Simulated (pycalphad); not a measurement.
**The Si-Zr system**

CALPHAD calculation (pycalphad, COST 507 light-alloy database (1999)), 1 atm. The database dates from 1999; later assessments differ in places, in temperatures and in the compounds included. Diffusion is slow at the low end, where real alloys seldom reach equilibrium.

Phases 1 to 3 are ordered by rising Zr content. The map covers 227 °C to 2527 °C; reactions that its mapper missed or could not classify are not listed.

```json
[
 {"reaction on cooling": "SI4ZR5 + liquid → SI2ZR3", "T (°C)": "2218.4", "Zr in phase 1 (wt.%)": "80.2", "Zr in phase 2 (wt.%)": "83.0", "Zr in phase 3 (wt.%)": "84.6"},
 {"reaction on cooling": "liquid + SI4ZR5 → SIZR", "T (°C)": "2203.8", "Zr in phase 1 (wt.%)": "73.7", "Zr in phase 2 (wt.%)": "76.5", "Zr in phase 3 (wt.%)": "80.2"},
 {"reaction on cooling": "SI2ZR3 + liquid → SI3ZR5", "T (°C)": "2182.2", "Zr in phase 1 (wt.%)": "83.0", "Zr in phase 2 (wt.%)": "84.4", "Zr in phase 3 (wt.%)": "87.2"},
 {"reaction on cooling": "SI3ZR5 + liquid → SIZR2", "T (°C)": "1927.0", "Zr in phase 1 (wt.%)": "84.4", "Zr in phase 2 (wt.%)": "86.7", "Zr in phase 3 (wt.%)": "93.0"},
 {"reaction on cooling": "SI3ZR5 → SI2ZR3 + SIZR2", "T (°C)": "1752.0", "Zr in phase 1 (wt.%)": "83.0", "Zr in phase 2 (wt.%)": "84.4", "Zr in phase 3 (wt.%)": "86.7"},
 {"reaction on cooling": "SIZR2 + liquid → SIZR3", "T (°C)": "[?]", "Zr in phase 1 (wt.%)": "86.7", "Zr in phase 2 (wt.%)": "90.7", "Zr in phase 3 (wt.%)": "96.2"},
 {"reaction on cooling": "liquid + SIZR → SI2ZR", "T (°C)": "1627.2", "Zr in phase 1 (wt.%)": "40.0", "Zr in phase 2 (wt.%)": "61.9", "Zr in phase 3 (wt.%)": "76.5"},
 {"reaction on cooling": "liquid → SIZR3 + bcc", "T (°C)": "[?]", "Zr in phase 1 (wt.%)": "90.7", "Zr in phase 2 (wt.%)": "[?]", "Zr in phase 3 (wt.%)": ">99.99"},
 {"reaction on cooling": "liquid → diamond (Si) + SI2ZR", "T (°C)": "1361.4", "Zr in phase 1 (wt.%)": "none", "Zr in phase 2 (wt.%)": "20.5", "Zr in phase 3 (wt.%)": "61.9"}
]
```

Task: What belongs in the gaps?

Result: 
- SIZR2 + liquid → SIZR3, T (°C): 1654.3
- liquid → SIZR3 + bcc, T (°C): 1541.1
- liquid → SIZR3 + bcc, Zr in phase 2 (wt.%): 97.3

Database names, with the compositions (at.%) that they take in these runs: SI4ZR5: Zr 56 Si 44; SIZR: Si 50 Zr 50; SI2ZR3: Zr 60 Si 40; SI3ZR5: Zr 62 Si 38; SIZR2: Zr 67 Si 33; SIZR3: Zr 75 Si 25; SI2ZR: Si 67 Zr 33. An entry "none" or "no" means that the model of the phase leaves that element out.
